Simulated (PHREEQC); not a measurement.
PHREEQC input (ion-association model, phreeqc.dat):

```
SOLUTION 1
  temp 25
  units mol/kgw
  pH 7 charge
  P 0.026
  Cl 0.0075
  Si 1.5e-06
  C(4) 1 CO2(g) -3.4
END
```

Output (species under 1e-08 mol/kgw left out):

```
Initial solution 1.

-----------------------------Solution composition------------------------------

	Elements           Molality       Moles

	C(4)              1.350e-05   1.350e-05  Equilibrium with CO2(g)
	Cl                7.500e-03   7.500e-03
	P                 2.600e-02   2.600e-02
	Si                1.500e-06   1.500e-06

----------------------------Description of solution----------------------------

                                       pH  =   1.832      Charge balance
                                       pe  =   4.000
    Specific Conductance (µS/cm,  25°C)  = 6045
                        Density (g/cm³)  =   0.99862
                               Volume (L)  =   1.00421
                        Activity of water  =   0.999
                 Ionic strength (mol/kgw)  =   1.643e-02
                       Mass of water (kg)  =   1.000e+00
                 Total alkalinity (eq/kg)  =  -3.350e-02
                       Total CO2 (mol/kg)  =   1.350e-05
                       Temperature (°C)  =  25.00
                  Electrical balance (eq)  =  -1.729e-12
 Percent error, 100*(Cat-|An|)/(Cat+|An|)  =  -0.00
                               Iterations  =  18
                                  Total H  = 1.110979e+02
                                  Total O  = 5.561025e+01

----------------------------Distribution of species----------------------------

                                               Log       Log       Log    mole V
   Species          Molality    Activity  Molality  Activity     Gamma  cm³/mol

   H+              1.643e-02   1.473e-02    -1.784    -1.832    -0.047      0.00
   H2O             5.551e+01   9.992e-01     1.744    -0.000     0.000     18.07
C(4)          1.350e-05
   CO2             1.350e-05   1.355e-05    -4.870    -4.868     0.002     34.43
Cl            7.500e-03
   Cl-             7.500e-03   6.586e-03    -2.125    -2.181    -0.056     18.17
P             2.600e-02
   H3PO4           1.707e-02   1.713e-02    -1.768    -1.766     0.002     47.41
   H2PO4-          8.931e-03   7.900e-03    -2.049    -2.102    -0.053     33.32
   HPO4-2          5.475e-08   3.329e-08    -7.262    -7.478    -0.216      7.07
Si            1.500e-06
   H4SiO4          1.500e-06   1.506e-06    -5.824    -5.822     0.002     52.08

------------------------------Saturation indices-------------------------------

  Phase               SI** log IAP   log K(298 K,   1 atm)

  Chalcedony       -2.27     -5.82   -3.55  SiO2
  CO2(g)           -3.40     -4.87   -1.47  CO2	 Pressure   0.0 atm, phi 1.000
  H2(g)           -11.71    -14.81   -3.10  H2
  H2O(g)           -1.50     -0.00    1.50  H2O
  O2(g)           -59.86    -62.75   -2.89  O2
  Quartz           -1.84     -5.82   -3.98  SiO2
  SiO2(a)          -3.11     -5.82   -2.71  SiO2

**For a gas, SI = log10(fugacity). Fugacity = pressure * phi / 1 atm.
  For ideal gases, phi = 1.
```

This is a speciation only: nothing precipitates in the calculation. Rows of some solids may be left out of the saturation table. The pe isn't typed and stays at its default of 4, so the indices of metals, sulfur and redox gases mean little.
